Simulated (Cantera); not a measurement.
Standard-state values (1 bar) from the NASA 1993 polynomials, evaluated with Cantera. Values are per mole of reaction as written; species without (g) are pure solids or liquids, kept so even where they would boil at 1 bar.

Question: Between 300 and 1248 K, where is each reaction favourable under standard conditions?
- 3 H₂O(g) + 6 CsCl ⇌ O₃(g) + 6 Cs + 6 HCl(g)

Answer: 
- 3 H₂O(g) + 6 CsCl ⇌ O₃(g) + 6 Cs + 6 HCl(g): ΔG° is 2761 kJ at 300 K and 2148 kJ at 1248 K; it stays positive (K < 1). ΔH° is 2780 kJ and ΔS° 506 J/K at 1248 K.
